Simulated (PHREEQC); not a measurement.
Part of a PHREEQC output (ion-association model, phreeqc.dat) (species under 1e-09 mol/kgw left out):

```
Initial solution 1.

-----------------------------Solution composition------------------------------

	Elements           Molality       Moles

	Mg                5.300e-04   5.300e-04
	N(5)              8.280e-02   8.280e-02
	Na                7.800e-02   7.800e-02
	Pb                2.400e-03   2.400e-03
	S(6)              5.300e-04   5.300e-04

----------------------------Description of solution----------------------------

                                       pH  =   5.446      Charge balance
                                       pe  =   4.000
    Specific Conductance (µS/cm,  85°C)  = 22149
                        Density (g/cm³)  =   0.97333
                               Volume (L)  =   1.03509
                        Activity of water  =   0.997
                 Ionic strength (mol/kgw)  =   8.555e-02
                       Mass of water (kg)  =   1.000e+00
                 Total alkalinity (eq/kg)  =   2.485e-17
                       Temperature (°C)  =  85.00
                  Electrical balance (eq)  =   1.229e-15
 Percent error, 100*(Cat-|An|)/(Cat+|An|)  =   0.00
                               Iterations  =   9
                                  Total H  = 1.110124e+02
                                  Total O  = 5.575674e+01

----------------------------Distribution of species----------------------------

                                               Log       Log       Log    mole V
   Species          Molality    Activity  Molality  Activity     Gamma  cm³/mol

   H+              4.402e-06   3.584e-06    -5.356    -5.446    -0.089      0.00
   OH-             1.190e-07   8.911e-08    -6.925    -7.050    -0.125     -4.38
   H2O             5.551e+01   9.972e-01     1.744    -0.001     0.000     18.60
Mg            5.300e-04
   Mg+2            5.080e-04   1.929e-04    -3.294    -3.715    -0.420    -23.30
   MgSO4           2.200e-05   2.244e-05    -4.658    -4.649     0.009      7.06
   MgOH+           2.246e-08   1.773e-08    -7.649    -7.751    -0.103     (0)
N(5)          8.280e-02
   NO3-            8.212e-02   6.084e-02    -1.086    -1.216    -0.130     32.58
   PbNO3+          6.765e-04   5.179e-04    -3.170    -3.286    -0.116     (0)
Na            7.800e-02
   Na+             7.793e-02   6.003e-02    -1.108    -1.222    -0.113      0.50
   NaSO4-          7.291e-05   5.659e-05    -4.137    -4.247    -0.110     11.16
Pb            2.400e-03
   Pb+2            1.675e-03   5.756e-04    -2.776    -3.240    -0.464    -15.84
   PbNO3+          6.765e-04   5.179e-04    -3.170    -3.286    -0.116     (0)
   PbSO4           4.349e-05   4.435e-05    -4.362    -4.353     0.009     (0)
   PbOH+           4.079e-06   3.123e-06    -5.389    -5.505    -0.116     (0)
   Pb2OH+3         4.451e-07   4.024e-08    -6.352    -7.395    -1.044     (0)
   Pb(SO4)2-2      9.283e-08   3.190e-08    -7.032    -7.496    -0.464     (0)
   Pb3(OH)4+2      7.871e-09   2.705e-09    -8.104    -8.568    -0.464     (0)
S(6)          5.300e-04
   SO4-2           3.911e-04   1.370e-04    -3.408    -3.863    -0.455     16.29
   NaSO4-          7.291e-05   5.659e-05    -4.137    -4.247    -0.110     11.16
   PbSO4           4.349e-05   4.435e-05    -4.362    -4.353     0.009     (0)
   MgSO4           2.200e-05   2.244e-05    -4.658    -4.649     0.009      7.06
   HSO4-           2.951e-07   2.260e-07    -6.530    -6.646    -0.116     41.60
   Pb(SO4)2-2      9.283e-08   3.190e-08    -7.032    -7.496    -0.464     (0)

------------------------------Saturation indices-------------------------------

  Phase               SI** log IAP   log K(358 K,   1 atm)

  Anglesite         0.42     -7.10   -7.53  PbSO4
  H2(g)           -19.13    -22.26   -3.12  H2
  H2O(g)           -0.25     -0.00    0.25  H2O
  O2(g)           -28.64    -31.75   -3.11  O2
  Pb(OH)2           1.22      7.65    6.43  Pb(OH)2

**For a gas, SI = log10(fugacity). Fugacity = pressure * phi / 1 atm.
  For ideal gases, phi = 1.
```

**Question.** What share of the Pb does its main species hold, and what mean charge does dissolved Pb carry?

**Answer.** Pb+2 holds 70 % of the Pb; over all its species the charge per Pb is 1.68.

This is a speciation only: nothing precipitates in the calculation. Saturation is exceeded, for instance for Pb(OH)2, Anglesite; the values hold only as long as no solid forms. Complexes and solids missing from the database can't appear. Constants without temperature data keep their 25 °C values here. Rows of some solids may be left out of the saturation table. The pe isn't typed and stays at its default of 4, so the indices of metals, sulfur and redox gases mean little. Solids whose constants lack an enthalpy keep their 25 °C log K in the table.
